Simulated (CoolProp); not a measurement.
The fluid at 298.15 K and 0.0616 MPa is compressed adiabatically to 0.34 MPa with isentropic efficiency 1. The same conditions are run with several fluids, on thermodynamics alone (safety and materials aside).

The numbers come from the reference Helmholtz-energy equation of state of each fluid (R123: Younglove 1994; R13: Platzer 1990; ethane: Bücker 2006; C3F8 (R218): Lemmon 2006; R1234ze(E): Thol 2016) in CoolProp. The equations of Platzer and Polt are older, rougher fits.

| fluid | work (kJ/kg) | final temperature (K) | final density (kg/m³) |
|---|---|---|---|
| R123 | 28.2 | 345.1 | 20.0 |
| R13 | 44.6 | 365.7 | 11.9 |
| ethane | 159 | 382.6 | 3.25 |
| C3F8 (R218) | 23.0 | 329.1 | 24.6 |
| R1234ze(E) | 38.8 | 344.3 | 14.2 |
